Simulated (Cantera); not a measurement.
Input: 1 mol HF, 0.14 mol SO2, 0.18 mol N2, equilibrated at 1350 K and 180 bar.

These are equilibrium values from Cantera (NASA tables, ideal gas, pure condensed phases), not measurements of a reactor. Candidate condensed phases: H2O, H2SO4, S; 62 gas species. The ideal-gas law is rough above about 30 bar. The tables' values for SOF2 are old estimates; treat these amounts as uncertain. Kinetics and transport are ignored.

Base state: HF 0.755, N2 0.137, SO2 0.106, H2F2 0.00167, H2O 0.000148, SOF2 9.78e-5, SO2F2 4.11e-5 (mole fractions); condensed: gas only.

**Question.** What changes in the equilibrium state with this change: N2 from 0.18 to 27 mol?

**Answer.** 
```csv
species,before,after
N2,0.137,0.959
HF,0.755,0.0355
SO2,0.106,0.00497
H2F2,0.00167,3.70e-6
SO2F2,4.11e-5,3.86e-7
H2O,0.000148,1.44e-6
SOF2,9.78e-5,1.04e-6
```
